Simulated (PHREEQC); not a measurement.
Make-up at 20 °C: 7.6 mmol/kgw KH2PO4, 5 mmol/kgw NH3, 0.11 mmol/kgw NaCl and 1.9 mmol/kgw NaHCO3. Closed to the air; pH follows from the charge balance.

The numbers come from PHREEQC with the ion-association model, wateq4f.dat.

Question: The ionic strength comes out as 0.0196 mol/kgw. What activity coefficients do Cl-, HCO3-, Na+, HPO4-2, CO3-2 get?

Answer: Cl- 0.87, HCO3- 0.88, Na+ 0.87, HPO4-2 0.59, CO3-2 0.59.

Precipitation was switched off in this run. Complexes and solids missing from the database can't appear. H3PO4, which wateq4f.dat lacks, is added to it with the constant of phreeqc.dat.
